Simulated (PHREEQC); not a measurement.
PHREEQC input (ion-association model, phreeqc.dat):

```
SOLUTION 1
  temp 25
  units mg/L
  pH 4.07
  pe 12.4
  Na 56
  K 2.52
  Ca 48.8
  Mg 22.2
  Cl 187
  S(6) 206 as SO4
  Fe(3) 0.328
  Zn 0.856
END
```

Output (species under 1e-12 mol/kgw left out):

```
Initial solution 1.

-----------------------------Solution composition------------------------------

	Elements           Molality       Moles

	Ca                1.218e-03   1.218e-03
	Cl                5.277e-03   5.277e-03
	Fe(3)             5.876e-06   5.876e-06
	K                 6.448e-05   6.448e-05
	Mg                9.136e-04   9.136e-04
	Na                2.437e-03   2.437e-03
	S(6)              2.146e-03   2.146e-03
	Zn                1.310e-05   1.310e-05

----------------------------Description of solution----------------------------

                                       pH  =   4.070
                                       pe  =  12.400
    Specific Conductance (µS/cm,  25°C)  = 955
                        Density (g/cm³)  =   0.99748
                               Volume (L)  =   1.00305
                        Activity of water  =   1.000
                 Ionic strength (mol/kgw)  =   1.130e-02
                       Mass of water (kg)  =   1.000e+00
                 Total alkalinity (eq/kg)  =  -1.066e-04
                       Temperature (°C)  =  25.00
                  Electrical balance (eq)  =  -2.664e-03
 Percent error, 100*(Cat-|An|)/(Cat+|An|)  = -17.47
                               Iterations  =   4
                                  Total H  = 1.110125e+02
                                  Total O  = 5.551481e+01

----------------------------Distribution of species----------------------------

                                               Log       Log       Log    mole V
   Species          Molality    Activity  Molality  Activity     Gamma  cm³/mol

   H+              9.360e-05   8.511e-05    -4.029    -4.070    -0.041      0.00
   OH-             1.329e-10   1.189e-10    -9.877    -9.925    -0.048     -4.03
   H2O             5.551e+01   9.998e-01     1.744    -0.000     0.000     18.07
Ca            1.218e-03
   Ca+2            1.070e-03   7.021e-04    -2.971    -3.154    -0.183    -17.91
   CaSO4           1.485e-04   1.489e-04    -3.828    -3.827     0.001      7.50
   CaHSO4+         9.289e-08   8.331e-08    -7.032    -7.079    -0.047     (0)
   CaOH+           1.526e-12   1.369e-12   -11.816   -11.864    -0.047     (0)
Cl            5.277e-03
   Cl-             5.277e-03   4.726e-03    -2.278    -2.326    -0.048     18.14
   ZnCl+           1.018e-07   9.120e-08    -6.992    -7.040    -0.048    -13.88
   FeCl+2          2.779e-09   1.817e-09    -8.556    -8.741    -0.185     (0)
   ZnCl2           4.502e-10   4.513e-10    -9.347    -9.346     0.001    102.03
   FeCl2+          4.265e-11   3.835e-11   -10.370   -10.416    -0.046     (0)
   ZnOHCl          1.315e-11   1.318e-11   -10.881   -10.880     0.001     (0)
   ZnCl3-          2.670e-12   2.393e-12   -11.573   -11.621    -0.048     16.97
Fe(3)         5.876e-06
   Fe(OH)2+        4.171e-06   3.755e-06    -5.380    -5.425    -0.046     (0)
   FeOH+2          1.477e-06   9.653e-07    -5.831    -6.015    -0.185     (0)
   FeSO4+          1.851e-07   1.664e-07    -6.733    -6.779    -0.046     (0)
   Fe+3            2.993e-08   1.273e-08    -7.524    -7.895    -0.371     (0)
   Fe(OH)3         5.667e-09   5.682e-09    -8.247    -8.245     0.001     (0)
   Fe(SO4)2-       4.842e-09   4.343e-09    -8.315    -8.362    -0.047     (0)
   FeCl+2          2.779e-09   1.817e-09    -8.556    -8.741    -0.185     (0)
   Fe2(OH)2+4      1.432e-10   2.508e-11    -9.844   -10.601    -0.757     (0)
   FeHSO4+2        5.864e-11   3.793e-11   -10.232   -10.421    -0.189     (0)
   FeCl2+          4.265e-11   3.835e-11   -10.370   -10.416    -0.046     (0)
K             6.448e-05
   K+              6.395e-05   5.724e-05    -4.194    -4.242    -0.048      9.07
   KSO4-           5.328e-07   4.796e-07    -6.273    -6.319    -0.046     34.18
Mg            9.136e-04
   Mg+2            7.714e-04   5.100e-04    -3.113    -3.292    -0.180    -21.60
   MgSO4           1.422e-04   1.426e-04    -3.847    -3.846     0.001      5.84
   MgOH+           2.408e-11   2.175e-11   -10.618   -10.663    -0.044     (0)
Na            2.437e-03
   Na+             2.423e-03   2.177e-03    -2.616    -2.662    -0.047     -1.37
   NaSO4-          1.445e-05   1.301e-05    -4.840    -4.886    -0.046     14.38
S(6)          2.146e-03
   SO4-2           1.826e-03   1.193e-03    -2.738    -2.924    -0.185     14.79
   CaSO4           1.485e-04   1.489e-04    -3.828    -3.827     0.001      7.50
   MgSO4           1.422e-04   1.426e-04    -3.847    -3.846     0.001      5.84
   NaSO4-          1.445e-05   1.301e-05    -4.840    -4.886    -0.046     14.38
   HSO4-           1.100e-05   9.869e-06    -4.958    -5.006    -0.047     40.35
   ZnSO4           1.999e-06   2.005e-06    -5.699    -5.698     0.001     21.71
   KSO4-           5.328e-07   4.796e-07    -6.273    -6.319    -0.046     34.18
   FeSO4+          1.851e-07   1.664e-07    -6.733    -6.779    -0.046     (0)
   CaHSO4+         9.289e-08   8.331e-08    -7.032    -7.079    -0.047     (0)
   Zn(SO4)2-2      3.004e-08   1.943e-08    -7.522    -7.711    -0.189    -12.78
   Fe(SO4)2-       4.842e-09   4.343e-09    -8.315    -8.362    -0.047     (0)
   FeHSO4+2        5.864e-11   3.793e-11   -10.232   -10.421    -0.189     (0)
Zn            1.310e-05
   Zn+2            1.097e-05   7.170e-06    -4.960    -5.144    -0.185    -25.13
   ZnSO4           1.999e-06   2.005e-06    -5.699    -5.698     0.001     21.71
   ZnCl+           1.018e-07   9.120e-08    -6.992    -7.040    -0.048    -13.88
   Zn(SO4)2-2      3.004e-08   1.943e-08    -7.522    -7.711    -0.189    -12.78
   ZnCl2           4.502e-10   4.513e-10    -9.347    -9.346     0.001    102.03
   ZnOH+           1.030e-10   9.235e-11    -9.987   -10.035    -0.047     (0)
   ZnOHCl          1.315e-11   1.318e-11   -10.881   -10.880     0.001     (0)
   ZnCl3-          2.670e-12   2.393e-12   -11.573   -11.621    -0.048     16.97

------------------------------Saturation indices-------------------------------

  Phase               SI** log IAP   log K(298 K,   1 atm)

  Fe(OH)3(a)       -0.58      4.31    4.89  Fe(OH)3
  Goethite          5.31      4.31   -1.00  FeOOH
  Gypsum           -1.50     -6.08   -4.58  CaSO4:2H2O
  H2(g)           -32.99    -36.09   -3.10  H2
  H2O(g)           -1.50     -0.00    1.50  H2O
  Halite           -6.56     -4.99    1.57  NaCl
  Hematite         12.64      8.63   -4.01  Fe2O3
  Jarosite-K       -0.15     -9.36   -9.21  KFe3(SO4)2(OH)6
  O2(g)           -17.31    -20.20   -2.89  O2
  Sylvite          -7.47     -6.57    0.90  KCl
  Zn(OH)2(e)       -8.50      3.00   11.50  Zn(OH)2

**For a gas, SI = log10(fugacity). Fugacity = pressure * phi / 1 atm.
  For ideal gases, phi = 1.
```

This is a speciation only: nothing precipitates in the calculation. Saturation is exceeded, for instance for Hematite (slow to form), Goethite (slow to form); the values hold only as long as no solid forms. Rows of some solids may be left out of the saturation table.
